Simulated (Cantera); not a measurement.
Mixture: C2H4 : O2 : N2 = 1 : 2.5 : 9.4 (molar parts), at 0.520 bar, adiabatic and at constant volume. Ignition delay is the time to a rise of 400 K.

Computed with Cantera and GRI-Mech 3.0 (53 species, 325 reactions). GRI-Mech 3.0 was tuned for natural gas; its chemistry of ethylene as a main component is partial and can be far from experiment.

### Question
What does this change do: pressure from 0.520 bar to 3.80 bar?

### Answer
```csv
quantity,before,after
delay at 1000 K,0.249 s,0.155 s
delay at 1050 K,32.0 ms,46.6 ms
delay at 1100 K,5.79 ms,12.0 ms
delay at 1150 K,1.34 ms,2.75 ms
delay at 1200 K,0.464 ms,0.697 ms
delay at 1250 K,0.245 ms,0.207 ms
apparent activation energy between 1150 and 1250 K,200 kJ/mol,310 kJ/mol
```
